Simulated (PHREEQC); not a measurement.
PHREEQC input (ion-association model, wateq4f.dat):

```
SOLUTION 1
  temp 50
  units mol/kgw
  pH 7 charge
  As(3) 0.03
  Cl 3e-05
  Na 3e-05
END
```

Output (species under 1e-08 mol/kgw left out):

```
Initial solution 1.

-----------------------------Solution composition------------------------------

	Elements           Molality       Moles

	As(3)             3.000e-02   3.000e-02
	Cl                3.000e-05   3.000e-05
	Na                3.000e-05   3.000e-05

----------------------------Description of solution----------------------------

                                       pH  =   5.153      Charge balance
                                       pe  =   4.000
                        Activity of water  =   0.999
                 Ionic strength (mol/kgw)  =   3.719e-05
                       Mass of water (kg)  =   1.000e+00
                 Total alkalinity (eq/kg)  =  -6.791e-14
                       Temperature (°C)  =  50.00
                  Electrical balance (eq)  =   6.791e-14
 Percent error, 100*(Cat-|An|)/(Cat+|An|)  =   0.00
                               Iterations  =   7
                                  Total H  = 1.111024e+02
                                  Total O  = 5.559622e+01

----------------------------Distribution of species----------------------------

                                               Log       Log       Log    mole V
   Species          Molality    Activity  Molality  Activity     Gamma  cm³/mol

   H+              7.086e-06   7.034e-06    -5.150    -5.153    -0.003      0.00
   H2O             5.551e+01   9.995e-01     1.744    -0.000     0.000     18.23
As(3)         3.000e-02
   H3AsO3          2.999e-02   2.999e-02    -1.523    -1.523     0.000     (0)
   H2AsO3-         7.183e-06   7.130e-06    -5.144    -5.147    -0.003     (0)
   H4AsO3+         1.053e-07   1.045e-07    -6.978    -6.981    -0.003     (0)
Cl            3.000e-05
   Cl-             3.000e-05   2.978e-05    -4.523    -4.526    -0.003     (0)
Na            3.000e-05
   Na+             3.000e-05   2.978e-05    -4.523    -4.526    -0.003     (0)

------------------------------Saturation indices-------------------------------

  Phase               SI** log IAP   log K(323 K,   1 atm)

  Arsenolite       -2.07     -3.05   -0.97  As2O3
  As_native       -18.01    -28.98  -10.97  As
  Claudetite       -2.09     -3.05   -0.95  As2O3
  H2(g)           -18.31    -21.56   -3.25  H2
  H2O(g)           -0.91     -0.00    0.91  H2O
  Halite          -10.69     -9.05    1.63  NaCl
  O2(g)           -38.80    -41.83   -3.03  O2

**For a gas, SI = log10(fugacity). Fugacity = pressure * phi / 1 atm.
  For ideal gases, phi = 1.
```

No solid was allowed to form. Complexes and solids missing from the database can't appear. At this temperature some constants are extrapolated from 25 °C, and those without enthalpy data are left unchanged. Rows of some solids may be left out of the saturation table. The pe isn't typed and stays at its default of 4, so the indices of metals, sulfur and redox gases mean little. Solids whose constants lack an enthalpy keep their 25 °C log K in the table.
